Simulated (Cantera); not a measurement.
Input: 1 mol acetone, 0.45 mol CO2, 0.11 mol H2O, equilibrated at 775 K and 58500 Torr.

Method: chemical equilibrium by Gibbs-energy minimisation in Cantera with the NASA 1993 tables (ideal gas, pure condensed phases). Candidate condensed phases: C, C6H6, C7H8, C8H18, H2O; 110 gas species. The feed counts by its element totals alone. The ideal-gas law is rough above about 30 bar. Equilibrium is a limit: real reactors are often held back by kinetics, nucleation or transport.

Base state: H2O 0.467, CH4 0.336, CO2 0.148, H2 0.0459, CO 0.00289, C2H6 3.48e-5 (mole fractions); condensed: C(graphite).

Problem. What changes in the equilibrium state with this change: CO2 from 0.45 to 4.2 mol?

Solution. 
```csv
species,before,after
CO2,0.148,0.561
H2O,0.467,0.362
CH4,0.336,0.0534
H2,0.0459,0.0183
C2H6,3.48e-5,2.21e-6
CO,0.00289,0.00562
"C(graphite), mol",2.17,3.24
```
